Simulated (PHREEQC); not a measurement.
PHREEQC input (ion-association model, wateq4f.dat):

```
SOLUTION 1
  temp 57
  units mol/kgw
  pH 7 charge
  F 0.21777
  K 0.00621
  Si 0.00026
END
```

Output:

```
Initial solution 1.

-----------------------------Solution composition------------------------------

	Elements           Molality       Moles

	F                 2.178e-01   2.178e-01
	K                 6.210e-03   6.210e-03
	Si                2.600e-04   2.600e-04

----------------------------Description of solution----------------------------

                                       pH  =   2.111      Charge balance
                                       pe  =   4.000
                        Activity of water  =   0.996
                 Ionic strength (mol/kgw)  =   1.512e-02
                       Mass of water (kg)  =   1.000e+00
                 Total alkalinity (eq/kg)  =  -2.116e-01
                       Temperature (°C)  =  57.00
                  Electrical balance (eq)  =  -4.414e-16
 Percent error, 100*(Cat-|An|)/(Cat+|An|)  =  -0.00
                               Iterations  =  19
                                  Total H  = 1.112230e+02
                                  Total O  = 5.550622e+01

----------------------------Distribution of species----------------------------

                                               Log       Log       Log    mole V
   Species          Molality    Activity  Molality  Activity     Gamma  cm³/mol

   H+              8.655e-03   7.737e-03    -2.063    -2.111    -0.049      0.00
   OH-             1.163e-11   1.017e-11   -10.934   -10.993    -0.058     (0)
   H2O             5.551e+01   9.965e-01     1.744    -0.002     0.000     18.30
F             2.178e-01
   HF              1.577e-01   1.582e-01    -0.802    -0.801     0.002     (0)
   H2F2            1.917e-02   1.923e-02    -1.717    -1.716     0.002     (0)
   F-              8.469e-03   7.404e-03    -2.072    -2.131    -0.058     (0)
   HF2-            5.876e-03   5.138e-03    -2.231    -2.289    -0.058     (0)
   SiF6-2          2.600e-04   1.562e-04    -3.585    -3.806    -0.221     (0)
H(0)          6.334e-16
   H2              3.167e-16   3.178e-16   -15.499   -15.498     0.002     (0)
K             6.210e-03
   K+              6.210e-03   5.432e-03    -2.207    -2.265    -0.058     (0)
O(0)          0.000e+00
   O2              0.000e+00   0.000e+00   -52.063   -52.061     0.002     (0)
Si            2.600e-04
   SiF6-2          2.600e-04   1.562e-04    -3.585    -3.806    -0.221     (0)
   H4SiO4          2.455e-12   2.464e-12   -11.610   -11.608     0.002     (0)
   H3SiO4-         1.336e-19   1.171e-19   -18.874   -18.931    -0.057     (0)
   H2SiO4-2        9.557e-30   5.780e-30   -29.020   -29.238    -0.218     (0)

------------------------------Saturation indices-------------------------------

  Phase               SI** log IAP   log K(330 K,   1 atm)

  Chalcedony       -8.39    -11.61   -3.22  SiO2
  Cristobalite     -8.41    -11.61   -3.20  SiO2
  H2(g)           -12.22    -15.50   -3.27  H2
  H2O(g)           -0.76     -0.00    0.76  H2O
  O2(g)           -49.01    -52.06   -3.06  O2
  Quartz           -8.05    -11.61   -3.55  SiO2
  Silicagel        -8.90    -11.61   -2.70  SiO2
  SiO2(a)          -9.13    -11.61   -2.47  SiO2

**For a gas, SI = log10(fugacity). Fugacity = pressure * phi / 1 atm.
  For ideal gases, phi = 1.
```

No solid was allowed to form. wateq4f.dat counts part of the HF as a dimer, H2F2, which phreeqc.dat doesn't know; its constant is uncertain. At this temperature some constants are extrapolated from 25 °C, and those without enthalpy data are left unchanged. SiF6-2 is the database's only silicon fluoride. Rows of some solids may be left out of the saturation table. The pe isn't typed and stays at its default of 4, so the indices of metals, sulfur and redox gases mean little. Solids whose constants lack an enthalpy keep their 25 °C log K in the table.
